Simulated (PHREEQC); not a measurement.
PHREEQC input (Pitzer model, pitzer.dat):

```
SOLUTION 1
  temp 35
  units mol/kgw
  pH 7 charge
  Br 2.4
  Li 3.8
  S(6) 0.19
  Na 0.38
  Cl 1.4
END
```

Output (species under 1e-12 mol/kgw left out):

```
Initial solution 1.

-----------------------------Solution composition------------------------------

	Elements           Molality       Moles

	Br                2.400e+00   2.400e+00
	Cl                1.400e+00   1.400e+00
	Li                3.800e+00   3.800e+00
	Na                3.800e-01   3.800e-01
	S(6)              1.900e-01   1.900e-01

----------------------------Description of solution----------------------------

                                       pH  =   6.540      Charge balance
                                       pe  =   4.000
    Specific Conductance (µS/cm,  35°C)  = 220949
                        Density (g/cm³)  =   1.17422
                               Volume (L)  =   1.10266
                        Activity of water  =   0.806
                 Ionic strength (mol/kgw)  =   4.370e+00
                       Mass of water (kg)  =   1.000e+00
                 Total alkalinity (eq/kg)  =  -4.747e-16
                       Temperature (°C)  =  35.00
                  Electrical balance (eq)  =   1.162e-13
 Percent error, 100*(Cat-|An|)/(Cat+|An|)  =   0.00
                               Iterations  =  14
                         Gamma iterations  =   6
                      Osmotic coefficient  =   1.46155
                         Density of water  =   0.99403
                                  Total H  = 1.110124e+02
                                  Total O  = 5.626622e+01

----------------------------Distribution of species----------------------------

                                                    MacInnes  MacInnes
                                MacInnes       Log       Log       Log    mole V
   Species          Molality    Activity  Molality  Activity     Gamma  cm³/mol

   OH-             5.268e-07   5.848e-08    -6.278    -7.233    -0.955      3.05
   H+              6.157e-08   2.883e-07    -7.211    -6.540     0.671      0.00
   H2O             5.551e+01   8.064e-01     1.744    -0.093     0.000     18.12
Br            2.400e+00
   Br-             2.400e+00   1.716e+00     0.380     0.235    -0.146     26.48
Cl            1.400e+00
   Cl-             1.400e+00   8.305e-01     0.146    -0.081    -0.227     20.04
Li            3.800e+00
   Li+             3.800e+00   1.477e+01     0.580     1.169     0.590     -0.04
Na            3.800e-01
   Na+             3.800e-01   8.016e-01    -0.420    -0.096     0.324      1.08
S(6)          1.900e-01
   SO4-2           1.900e-01   1.734e-03    -0.721    -2.761    -2.040     25.11
   HSO4-           4.652e-07   6.318e-08    -6.332    -7.199    -0.867     42.46

------------------------------Saturation indices-------------------------------

  Phase               SI** log IAP   log K(308 K,   1 atm)

  H2O(g)           -1.35     -0.09    1.26  H2O
  Halite           -1.78     -0.18    1.60  NaCl
  Mirabilite       -3.05     -3.89   -0.84  Na2SO4:10H2O
  Thenardite       -2.61     -2.95   -0.35  Na2SO4

**For a gas, SI = log10(fugacity). Fugacity = pressure * phi / 1 atm.
  For ideal gases, phi = 1.
```

No solid was allowed to form. Species that the database lacks are ignored. Rows of some solids may be left out of the saturation table. The pe isn't typed and stays at its default of 4, so the indices of metals, sulfur and redox gases mean little. Solids whose constants lack an enthalpy keep their 25 °C log K in the table.
